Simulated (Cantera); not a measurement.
A perfectly stirred reactor is fed with C2H4 : O2 : N2 = 0.018 : 0.023 : 1 (molar parts), at 2.07 atm; it is held at 1575 K, and followed from long to short residence time.

Detailed kinetics in Cantera: GRI-Mech 3.0 (53 species, 325 reactions). GRI-Mech 3.0 was tuned for natural gas; its chemistry of ethylene as a main component is partial and can be far from experiment. The temperature is held fixed by assumption; the heat of reaction is taken as removed at once.

Task: Predict: x(C2H4) at τ = 14.0 s; x(O2) at τ = 14.0 s; x(CO2) at τ = 14.0 s; x(CH2) at τ = 14.0 s; x(C2H4) at τ = 74.0 ms; x(O2) at τ = 74.0 ms; x(CO2) at τ = 74.0 ms; x(CH2) at τ = 74.0 ms.

Result: 
* **x(C2H4) at τ = 14.0 s**: 2.17e-5
* **x(O2) at τ = 14.0 s**: 2.15e-5
* **x(CO2) at τ = 14.0 s**: 0.00501
* **x(CH2) at τ = 14.0 s**: 3.17e-9
* **x(C2H4) at τ = 74.0 ms**: 0.000205
* **x(O2) at τ = 74.0 ms**: 0.000570
* **x(CO2) at τ = 74.0 ms**: 0.00525
* **x(CH2) at τ = 74.0 ms**: 2.35e-7
